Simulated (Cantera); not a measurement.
Cantera run:

```python
import numpy as np
import cantera as ct

gas_names = """
    C CF CF2 CF3 CF4 CH CHF3 CH2 CH2F2 CH3 CH3F CH4 C2 C2F2 C2F4 C2H C2HF C2H2,acetylene C2H2,vinylidene
    C2H3,vinyl C2H4 C2H5 C2H6 C3 C3H3,propargyl C3H4,allene C3H4,propyne C3H4,cyclo- C3H5,allyl
    C3H6,propylene C3H6,cyclo- C3H7,n-propyl C3H7,i-propyl C3H8 C4 C4H2 C4H4,1,3-cyclo- C4H6,butadiene
    C4H6,2-butyne C4H6,cyclo- C4H8,1-butene C4H8,cis2-buten C4H8,tr2-butene C4H8,isobutene C4H8,cyclo-
    C4H9,n-butyl C4H9,i-butyl C4H9,s-butyl C4H9,t-butyl C4H10,isobutane C4H10,n-butane C5 C5H6,1,3cyclo-
    C5H8,cyclo- C5H10,1-pentene C5H10,cyclo- C5H11,pentyl C5H11,t-pentyl C5H12,n-pentane C5H12,i-pentane
    CH3C(CH3)2CH3 C6H2 C6H5,phenyl C6H6 C6H10,cyclo- C6H12,1-hexene C6H12,cyclo- C6H13,n-hexyl
    C7H7,benzyl C7H8 C7H14,1-heptene C7H15,n-heptyl C7H16,n-heptane C8H8,styrene C8H10,ethylbenz
    C8H16,1-octene C8H17,n-octyl C8H18,isooctane C8H18,n-octane C9H19,n-nonyl C10H8,naphthale
    C10H21,n-decyl C12H9,o-bipheny C12H10,bipheny F F2 H HF H2 H2F2 H3F3 H4F4 H5F5 H6F6 H7F7 Si SiC SiC2
    SiC4H12 SiF SiF2 SiF3 SiF4 SiH SiHF3 SiH2 SiH2F2 SiH3 SiH3F SiH4 Si2 Si2C Si3
""".split()
cond_names = """
    C(gr) C6H6(L) C7H8(L) C8H18(L),n-octa Si(cr) Si(L) SiC(b)
""".split()


def load(file, names, dense=False):
    # The tables refer to 1 bar. Condensed volumes are neglected.
    table = {s.name: s for s in ct.Species.list_from_file(file)}
    out = []
    for n in names:
        d = dict(table[n].input_data)
        d["thermo"] = dict(d["thermo"], **{"reference-pressure": 1e5})
        if dense:
            d["equation-of-state"] = {"model": "constant-volume", "density": "1e6 g/cm^3"}
        out.append(ct.Species.from_dict(d))
    return out


gas = ct.Solution(thermo="ideal-gas", species=load("nasa_gas.yaml", gas_names))
cond = {s.name: ct.Solution(thermo="fixed-stoichiometry", species=[s], name=s.name)
        for s in load("nasa_condensed.yaml", cond_names, dense=True)}
atoms = {
    'SiF4': {'Si': 1, 'F': 4},
    'C2H2': {'C': 2, 'H': 2},
    'H2': {'H': 2},
}
top_T = {'C(gr)': 4500, 'SiC(b)': 3050}  # K; cautious upper limits of use, not melting points


def equilibrate(T, P, feed):
    n = {}
    for name, mol in feed.items():
        for a, k in atoms[name].items():
            n[a] = n.get(a, 0.0) + k * mol
    gas.TPX = T, P, n
    mass = sum(n.values()) * gas.mean_molecular_weight
    gas.equilibrate("TP")
    valid = [c for c in cond.values() if c.min_temp <= T <= top_T.get(c.name, c.max_temp)]
    mix = ct.Mixture([(gas, mass / gas.mean_molecular_weight)] + [(c, 0.0) for c in valid])
    mix.T, mix.P = T, P
    mix.equilibrate("TP", solver="vcs", rtol=1e-11, max_steps=5000)
    return mix


results = []
feed = {'SiF4': 1, 'C2H2': 0.019, 'H2': 8.3}  # mol
T = 1175  # K
P = 46000  # Pa
mix = equilibrate(T, P, feed)
results.append((T, P, feed, dict(zip(mix.species_names, mix.species_moles))))
print(gas.report(threshold=1e-05))
for i in range(1, mix.n_phases):
    print(f"{mix.phase(i).name:16s} {mix.phase_moles(i):12.5e} mol")
```

Result:

```
       temperature   1175 K
          pressure   46000 Pa
           density   0.061539 kg/m^3
  mean mol. weight   13.07 kg/kmol
   phase of matter   gas

                          1 kg             1 kmol
                     ---------------   ---------------
          enthalpy       -1.0845e+07       -1.4174e+08  J
   internal energy       -1.1593e+07       -1.5151e+08  J
           entropy             15828        2.0687e+05  J/K
    Gibbs function       -2.9443e+07       -3.8481e+08  J
 heat capacity c_p            2983.5             38993  J/K
 heat capacity c_v            2347.3             30679  J/K

                      mass frac. Y      mole frac. X     chem. pot. / RT
                     ---------------   ---------------   ---------------
               CH4         0.0050251         0.0040938           -39.928
                HF         0.0024361         0.0015914            -58.22
                H2           0.13675           0.88657           -18.818
              SiF3        0.00074899        0.00011506           -160.15
              SiF4           0.84539           0.10616           -208.96
             SiHF3         0.0095921         0.0014562           -169.55
     [ +107 minor]        5.2741e-05        1.0416e-05

C(gr)             0.00000e+00 mol
Si(cr)            0.00000e+00 mol
SiC(b)            0.00000e+00 mol
```

Cantera equilibrium calculation (NASA polynomials, part measured and part estimated; ideal gas, pure solids and liquids). The tables' values for SiF3 are old estimates; treat these amounts as uncertain.
